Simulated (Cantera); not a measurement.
Cantera with NASA thermochemical tables; ideal gases at 1 bar, condensed phases pure. Values are per mole of reaction as written; species without (g) are pure solids or liquids, kept so even where they would boil at 1 bar. NbO: taken at fixed stoichiometry.

3 H(g) + Nb2O5 → 2 NbO + 3 OH(g)

```csv
T (K),ΔH° (kJ),ΔS° (J/K),ΔG° (kJ),log10 K,condensed phases
300,524.2,161.6,475.8,-82.83,"Nb2O5(s), NbO(s)"
1925,353.8,32.2,291.8,-7.92,"Nb2O5(l), NbO(s)"
2025,345.8,28.2,288.8,-7.45,"Nb2O5(l), NbO(s)"
2125,338.1,24.4,286.2,-7.03,"Nb2O5(l), NbO(s)"
2225,___,___,___,___,"Nb2O5(l), NbO(l)"
2325,___,___,___,___,"Nb2O5(l), NbO(l)"
2425,___,___,___,___,"Nb2O5(l), NbO(l)"
2525,479.8,89.1,254.7,-5.27,"Nb2O5(l), NbO(l)"
```

Task: Fill in the missing entries.

Result: 
- 2225, ΔH° (kJ): 501.3
- 2225, ΔS° (J/K): 98.2
- 2225, ΔG° (kJ): 282.7
- 2225, log10 K: -6.64
- 2325, ΔH° (kJ): 494.1
- 2325, ΔS° (J/K): 95.0
- 2325, ΔG° (kJ): 273.1
- 2325, log10 K: -6.14
- 2425, ΔH° (kJ): 486.9
- 2425, ΔS° (J/K): 92.0
- 2425, ΔG° (kJ): 263.7
- 2425, log10 K: -5.68
